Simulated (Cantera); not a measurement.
Feed: 1 mol Si, 4.1 mol NH3, 4.3 mol CO, held at 10.0 Torr.

Equilibrium computed with Cantera from the NASA thermochemical tables; the gas is ideal and each condensed phase is pure. Candidate condensed phases: C, C6H6, C7H8, C8H18, H2O, Si, SiC, SiO2, Si2N2O, Si3N4; 151 gas species. Mutual solubility and eutectic melting of coexisting phases are not modelled. Kinetics and transport are ignored.

Which condensed phases are stable at each of these points (T (°C)): 1352, 1377, 1402, 1427, 1452, 1477, 1502, 1527, 1552, 1577?


```json
[
 {"T (°C)": "1352", "condensed phases": "SiC(s) + Si2N2O(s)", "Si condensed (%)": "90.6"},
 {"T (°C)": "1377", "condensed phases": "SiC(s) + Si2N2O(s)", "Si condensed (%)": "83.3"},
 {"T (°C)": "1402", "condensed phases": "SiC(s) + Si2N2O(s)", "Si condensed (%)": "70.9"},
 {"T (°C)": "1427", "condensed phases": "SiC(s) + Si2N2O(s)", "Si condensed (%)": "50.6"},
 {"T (°C)": "1452", "condensed phases": "SiC(s)", "Si condensed (%)": "49.9"},
 {"T (°C)": "1477", "condensed phases": "SiC(s)", "Si condensed (%)": "49.8"},
 {"T (°C)": "1502", "condensed phases": "SiC(s)", "Si condensed (%)": "49.8"},
 {"T (°C)": "1527", "condensed phases": "SiC(s)", "Si condensed (%)": "49.7"},
 {"T (°C)": "1552", "condensed phases": "SiC(s)", "Si condensed (%)": "49.7"},
 {"T (°C)": "1577", "condensed phases": "SiC(s)", "Si condensed (%)": "49.6"}
]
```

From 1352 °C to 1427 °C the condensed part is SiC(s) + Si2N2O(s). From 1452 °C to 1577 °C the condensed part is SiC(s).
